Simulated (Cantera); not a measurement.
Standard-state values (1 bar) from the NASA 1993 polynomials, evaluated with Cantera. Values are per mole of reaction as written; species without (g) are pure solids or liquids, kept so even where they would boil at 1 bar.

5 CCl₄(g) + C₃H₈(g) + 4 FeCl₃ = 8 CHCl₃(g) + 4 FeCl₂

| T (K) | ΔH° (kJ) | ΔS° (J/K) | ΔG° (kJ) | log10 K | condensed phases |
|---|---|---|---|---|---|
| 600 | (withheld) | (withheld) | (withheld) | (withheld) | FeCl₃(l), FeCl₂(s) |
| 700 | (withheld) | (withheld) | (withheld) | (withheld) | FeCl₃(l), FeCl₂(s) |
| 800 | -235.4 | 52.2 | -277.1 | 18.10 | FeCl₃(l), FeCl₂(s) |
| 900 | (withheld) | (withheld) | (withheld) | (withheld) | FeCl₃(l), FeCl₂(s) |
| 1000 | (withheld) | (withheld) | (withheld) | (withheld) | FeCl₃(l), FeCl₂(l) |

Complete the blanks.


- 600, ΔH° (kJ): -207.5
- 600, ΔS° (J/K): 92.4
- 600, ΔG° (kJ): -263.0
- 600, log10 K: 22.89
- 700, ΔH° (kJ): -221.9
- 700, ΔS° (J/K): 70.2
- 700, ΔG° (kJ): -271.1
- 700, log10 K: 20.23
- 900, ΔH° (kJ): -248.3
- 900, ΔS° (J/K): 37.0
- 900, ΔG° (kJ): -281.6
- 900, log10 K: 16.34
- 1000, ΔH° (kJ): -85.5
- 1000, ΔS° (J/K): 208.3
- 1000, ΔG° (kJ): -293.8
- 1000, log10 K: 15.34
